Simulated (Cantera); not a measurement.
Reactions in the system N-O-Zr

Standard-state values (1 bar) from the NASA 1993 polynomials, evaluated with Cantera. Values are per mole of reaction as written; species without (g) are pure solids or liquids, kept so even where they would boil at 1 bar. ZrN: taken at fixed stoichiometry.

2 N2O(g) + Zr = ZrO2 + 4 N(g)

```csv
T (K),ΔH° (kJ),ΔS° (J/K),ΔG° (kJ),log10 K,condensed phases
850,646.5,217.5,461.7,-28.37,"Zr(α), ZrO2(monoclinic)"
1000,649.4,220.6,428.8,-22.40,"Zr(α), ZrO2(monoclinic)"
1150,647.9,219.4,395.6,-17.97,"Zr(β), ZrO2(monoclinic)"
1300,650.6,221.6,362.5,-14.56,"Zr(β), ZrO2(monoclinic)"
1450,653.1,223.4,329.1,-11.86,"Zr(β), ZrO2(monoclinic)"
1600,660.6,228.5,295.0,-9.63,"Zr(β), ZrO2(tetragonal)"
1750,661.6,229.1,260.7,-7.78,"Zr(β), ZrO2(tetragonal)"
1900,662.2,229.4,226.3,-6.22,"Zr(β), ZrO2(tetragonal)"
2050,662.3,229.5,191.9,-4.89,"Zr(β), ZrO2(tetragonal)"
2200,640.7,219.3,158.2,-3.76,"Zr(l), ZrO2(tetragonal)"
2350,639.5,218.8,125.4,-2.79,"Zr(l), ZrO2(tetragonal)"
```

5 NO(g) + ZrN = ZrO2(g) + 3 N2O(g)

```tsv
T (K)	ΔH° (kJ)	ΔS° (J/K)	ΔG° (kJ)	log10 K
850	-137.7	-171.1	7.7	-0.47
1000	-137.9	-171.3	33.4	-1.74
1150	-138.0	-171.4	59.1	-2.68
1300	-138.1	-171.4	84.8	-3.41
1450	-138.2	-171.5	110.5	-3.98
1600	-138.3	-171.6	136.3	-4.45
1750	-138.5	-171.7	162.0	-4.84
1900	-138.8	-171.9	187.8	-5.16
2050	-139.2	-172.1	213.6	-5.44
2200	-139.6	-172.3	239.4	-5.68
2350	-140.2	-172.5	265.3	-5.90
```
